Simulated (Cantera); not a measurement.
Feed: 1 mol SiC, 1.3 mol CO2, 32 mol N2, equilibrated at 1.33 mbar.

These are equilibrium values from Cantera (NASA tables, ideal gas, pure condensed phases), not measurements of a reactor. Candidate condensed phases: C, Si, SiC, SiO2, Si2N2O, Si3N4; 34 gas species. Equilibrium is a limit: real reactors are often held back by kinetics, nucleation or transport.

### Question
At 1773 K, list the 4 most abundant gas species with their mole fractions, and the condensed phases.

### Answer
N2 0.925, CO 0.0565, SiO 0.0186, Si 0.000272. Condensed: SiC(s).
